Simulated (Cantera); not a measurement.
Cantera with NASA thermochemical tables; ideal gases at 1 bar, condensed phases pure. Values are per mole of reaction as written; species without (g) are pure solids or liquids, kept so even where they would boil at 1 bar.

Question: Between 1173 and 1973 K, where is each reaction favourable under standard conditions?
- 2 CaO + N(g) → NO₂(g) + 2 Ca(g)

Answer: 
- 2 CaO + N(g) → NO₂(g) + 2 Ca(g): ΔG° is 835 kJ at 1173 K and 623 kJ at 1973 K; it stays positive (K < 1). ΔH° is 1129 kJ and ΔS° 257 J/K at 1973 K.
